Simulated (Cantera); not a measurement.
Source: NASA polynomial tables (part measured, part estimated), evaluated in Cantera. Values are per mole of reaction as written; species without (g) are pure solids or liquids, kept so even where they would boil at 1 bar.

Q: Between 723 and 1473 K, where is each reaction favourable under standard conditions?
- 3 Si(g) + 2 S2(g) + 4 NO2(g) = 4 SO2(g) + Si3N4
- 5 N(g) + 3 Si2N2O = 2 Si3N4 + 3 NO(g)

A: 
- 3 Si(g) + 2 S2(g) + 4 NO2(g) = 4 SO2(g) + Si3N4: ΔG° is -3084 kJ at 723 K and -2477 kJ at 1473 K; it stays negative (K > 1). ΔH° is -3654 kJ and ΔS° -799 J/K at 1473 K.
- 5 N(g) + 3 Si2N2O = 2 Si3N4 + 3 NO(g): ΔG° is -692 kJ at 723 K and -604 kJ at 1473 K; it stays negative (K > 1). ΔH° is -792 kJ and ΔS° -128 J/K at 1473 K.
